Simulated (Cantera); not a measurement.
Predominance diagram of Cr at 825 K against the partial pressures of O₂ and N₂ (log10, bar). Cantera with NASA thermochemical tables; ideal gases at 1 bar, condensed phases pure. Candidates: Cr(s), CrN(s), Cr₂N(s), Cr₂O₃(s). Only these pure phases compete in this equilibrium. 

```
log p(N₂) \ log p(O₂)
        columns: -50, -47.1, -44.1, -41.2, -38.2, -35.3, -32.4, -29.4, -26.5, -23.5, -20.6, -17.6, -14.7, -11.8, -8.8, -5.9, -2.9, 0
      1  A A A A A A B B B B B B B B B B B B
   -0.7  A A A A A A B B B B B B B B B B B B
   -2.4  A A A A A B B B B B B B B B B B B B
   -4.1  A A A A A B B B B B B B B B B B B B
   -5.9  C C C C C B B B B B B B B B B B B B
   -7.6  C C C C B B B B B B B B B B B B B B
   -9.3  D D D D B B B B B B B B B B B B B B
    -11  D D D D B B B B B B B B B B B B B B
  -12.7  D D D D B B B B B B B B B B B B B B
  -14.4  D D D D B B B B B B B B B B B B B B
  -16.1  D D D D B B B B B B B B B B B B B B
  -17.9  D D D D B B B B B B B B B B B B B B
  -19.6  D D D D B B B B B B B B B B B B B B
  -21.3  D D D D B B B B B B B B B B B B B B
    -23  D D D D B B B B B B B B B B B B B B
```

A: CrN(s); B: Cr₂O₃(s); C: Cr₂N(s); D: Cr(s).
